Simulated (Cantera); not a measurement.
A Cantera script and what it prints.

```python
import numpy as np
import cantera as ct

gas_names = """
    O2 SO2
""".split()
cond_names = """
    Fe(c) FeO(s) FeS(L) Fe2O3(s) Fe3O4(s)
""".split()


def load(file, names, dense=False):
    # The tables refer to 1 bar. Condensed volumes are neglected.
    table = {s.name: s for s in ct.Species.list_from_file(file)}
    out = []
    for n in names:
        d = dict(table[n].input_data)
        d["thermo"] = dict(d["thermo"], **{"reference-pressure": 1e5})
        if dense:
            d["equation-of-state"] = {"model": "constant-volume", "density": "1e6 g/cm^3"}
        out.append(ct.Species.from_dict(d))
    return out


species = {s.name: s for s in load("nasa_gas.yaml", gas_names) + load("nasa_condensed.yaml", cond_names)}
T = 1575
g = {n: (s.thermo.h(T) - T * s.thermo.s(T)) / (ct.gas_constant * T * np.log(10)) for n, s in species.items()}
valid = cond_names  # the entries whose range holds T


def stable(la, lb):
    # potentials (over RT ln 10) of the two non-metals from log10 p(O2) and log10 p(SO2) in bar
    mu = {}
    mu["O"] = (g["O2"] + la) / 2
    mu["S"] = (g["SO2"] + lb - 2 * mu["O"]) / 1
    cost = {}
    for n in valid:
        c = species[n].composition
        cost[n] = (g[n] - sum(c.get(e, 0) * m for e, m in mu.items())) / c["Fe"]
    return min(cost, key=cost.get)


results = []
for lb in [0, -0.7, -1.4, -2.1, -2.8, -3.5, -4.2, -4.8, -5.5, -6.2, -6.9, -7.6, -8.3, -9]:
    row = [stable(la, lb) for la in [-25, -23.8, -22.5, -21.2, -20, -18.8, -17.5, -16.2, -15, -13.8, -12.5, -11.2, -10, -8.8, -7.5, -6.2, -5, -3.8, -2.5, -1.2, 0]]
    results.append(row)
    print(f"{lb:6.1f}  " + " ".join(f"{valid.index(n):x}" for n in row))
print("key: " + ", ".join(f"{i:x} {n}" for i, n in enumerate(valid)))
```

It prints:

```
   0.0  2 2 2 2 2 2 2 2 2 2 2 2 2 2 1 4 4 4 4 3 3
  -0.7  2 2 2 2 2 2 2 2 2 2 2 2 2 2 1 4 4 4 4 3 3
  -1.4  2 2 2 2 2 2 2 2 2 2 2 2 2 2 1 4 4 4 4 3 3
  -2.1  2 2 2 2 2 2 2 2 2 2 2 2 2 1 1 4 4 4 4 3 3
  -2.8  2 2 2 2 2 2 2 2 2 2 2 2 2 1 1 4 4 4 4 3 3
  -3.5  2 2 2 2 2 2 2 2 2 2 2 2 1 1 1 4 4 4 4 3 3
  -4.2  2 2 2 2 2 2 2 2 2 2 2 2 1 1 1 4 4 4 4 3 3
  -4.8  2 2 2 2 2 2 2 2 2 2 2 2 1 1 1 4 4 4 4 3 3
  -5.5  2 2 2 2 2 2 2 2 2 2 2 1 1 1 1 4 4 4 4 3 3
  -6.2  2 2 2 2 2 2 2 2 2 2 2 1 1 1 1 4 4 4 4 3 3
  -6.9  2 2 2 2 2 2 2 2 2 2 0 1 1 1 1 4 4 4 4 3 3
  -7.6  2 2 2 2 2 2 2 2 2 2 0 1 1 1 1 4 4 4 4 3 3
  -8.3  2 2 2 2 2 2 2 2 2 0 0 1 1 1 1 4 4 4 4 3 3
  -9.0  2 2 2 2 2 2 2 2 2 0 0 1 1 1 1 4 4 4 4 3 3
key: 0 Fe(c), 1 FeO(s), 2 FeS(L), 3 Fe2O3(s), 4 Fe3O4(s)
```

Source: NASA polynomial tables (part measured, part estimated), evaluated in Cantera. FeO, FeS: taken at fixed stoichiometry. Part of the grid cannot be reached: there another gas would pass 10 bar, or a non-metal would condense.
